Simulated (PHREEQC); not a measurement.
PHREEQC input (ion-association model, phreeqc.dat):

```
SOLUTION 1
  temp 60
  units mmol/kgw
  pH 7 charge
  S(6) 43.044
  Zn 24
  Mg 19
  Cl 0.4
  Na 0.088
END
```

Output:

```
Initial solution 1.

-----------------------------Solution composition------------------------------

	Elements           Molality       Moles

	Cl                4.000e-04   4.000e-04
	Mg                1.900e-02   1.900e-02
	Na                8.800e-05   8.800e-05
	S(6)              4.304e-02   4.304e-02
	Zn                2.400e-02   2.400e-02

----------------------------Description of solution----------------------------

                                       pH  =   3.916      Charge balance
                                       pe  =   4.000
    Specific Conductance (µS/cm,  60°C)  = 7118
                        Density (g/cm³)  =   0.98917
                               Volume (L)  =   1.01720
                        Activity of water  =   0.999
                 Ionic strength (mol/kgw)  =   8.151e-02
                       Mass of water (kg)  =   1.000e+00
                 Total alkalinity (eq/kg)  =  -4.000e-04
                       Temperature (°C)  =  60.00
                  Electrical balance (eq)  =  -1.526e-14
 Percent error, 100*(Cat-|An|)/(Cat+|An|)  =  -0.00
                               Iterations  =   8
                                  Total H  = 1.110128e+02
                                  Total O  = 5.567839e+01

----------------------------Distribution of species----------------------------

                                               Log       Log       Log    mole V
   Species          Molality    Activity  Molality  Activity     Gamma  cm³/mol

   H+              1.473e-04   1.214e-04    -3.832    -3.916    -0.084      0.00
   OH-             1.039e-09   7.941e-10    -8.983    -9.100    -0.117     -3.53
   H2O             5.551e+01   9.989e-01     1.744    -0.000     0.000     18.32
Cl            4.000e-04
   Cl-             3.804e-04   2.924e-04    -3.420    -3.534    -0.114     18.38
   ZnCl+           1.954e-05   1.507e-05    -4.709    -4.822    -0.113      8.74
   ZnCl2           5.136e-09   5.233e-09    -8.289    -8.281     0.008     56.45
   ZnOHCl          3.761e-10   3.832e-10    -9.425    -9.417     0.008     (0)
   ZnCl3-          2.686e-12   2.072e-12   -11.571   -11.684    -0.113     18.42
   ZnCl4-2         1.028e-15   3.891e-16   -14.988   -15.410    -0.422    148.94
H(0)          1.500e-19
   H2              7.501e-20   7.643e-20   -19.125   -19.117     0.008     28.58
Mg            1.900e-02
   MgSO4           1.135e-02   1.157e-02    -1.945    -1.937     0.008      6.72
   Mg+2            7.649e-03   3.098e-03    -2.116    -2.509    -0.392    -22.33
   MgOH+           1.954e-09   1.566e-09    -8.709    -8.805    -0.096     (0)
Na            8.800e-05
   Na+             8.436e-05   6.617e-05    -4.074    -4.179    -0.105      0.05
   NaSO4-          3.643e-06   2.875e-06    -5.439    -5.541    -0.103     13.98
   NaOH            5.157e-24   5.255e-24   -23.288   -23.279     0.008     (0)
O(0)          0.000e+00
   O2              0.000e+00   0.000e+00   -44.047   -44.039     0.008     32.38
S(6)          4.304e-02
   SO4-2           1.892e-02   7.107e-03    -1.723    -2.148    -0.425     17.33
   MgSO4           1.135e-02   1.157e-02    -1.945    -1.937     0.008      6.72
   ZnSO4           1.001e-02   1.020e-02    -1.999    -1.991     0.008     17.98
   Zn(SO4)2-2      1.251e-03   4.631e-04    -2.903    -3.334    -0.432      7.77
   HSO4-           2.533e-04   1.976e-04    -3.596    -3.704    -0.108     41.70
   NaSO4-          3.643e-06   2.875e-06    -5.439    -5.541    -0.103     13.98
Zn            2.400e-02
   Zn+2            1.271e-02   4.812e-03    -1.896    -2.318    -0.422    -26.59
   ZnSO4           1.001e-02   1.020e-02    -1.999    -1.991     0.008     17.98
   Zn(SO4)2-2      1.251e-03   4.631e-04    -2.903    -3.334    -0.432      7.77
   ZnCl+           1.954e-05   1.507e-05    -4.709    -4.822    -0.113      8.74
   ZnOH+           5.988e-07   4.671e-07    -6.223    -6.331    -0.108     (0)
   ZnCl2           5.136e-09   5.233e-09    -8.289    -8.281     0.008     56.45
   ZnOHCl          3.761e-10   3.832e-10    -9.425    -9.417     0.008     (0)
   Zn(OH)2         4.023e-12   4.099e-12   -11.395   -11.387     0.008     (0)
   ZnCl3-          2.686e-12   2.072e-12   -11.571   -11.684    -0.113     18.42
   ZnCl4-2         1.028e-15   3.891e-16   -14.988   -15.410    -0.422    148.94
   Zn(OH)3-        1.367e-19   1.066e-19   -18.864   -18.972    -0.108     (0)
   Zn(OH)4-2       3.755e-28   1.390e-28   -27.425   -27.857    -0.432     (0)

------------------------------Saturation indices-------------------------------

  Phase               SI** log IAP   log K(333 K,   1 atm)

  H2(g)           -15.98    -19.12   -3.14  H2
  H2O(g)           -0.71     -0.00    0.71  H2O
  Halite           -9.31     -7.71    1.60  NaCl
  O2(g)           -40.97    -44.04   -3.06  O2
  Zn(OH)2(e)       -5.99      5.51   11.50  Zn(OH)2

**For a gas, SI = log10(fugacity). Fugacity = pressure * phi / 1 atm.
  For ideal gases, phi = 1.
```

This is a speciation only: nothing precipitates in the calculation. At this temperature some constants are extrapolated from 25 °C, and those without enthalpy data are left unchanged. Rows of some solids may be left out of the saturation table. The pe isn't typed and stays at its default of 4, so the indices of metals, sulfur and redox gases mean little. The printed conductance leaves out ions that have no diffusion coefficient in the database. Solids whose constants lack an enthalpy keep their 25 °C log K in the table.
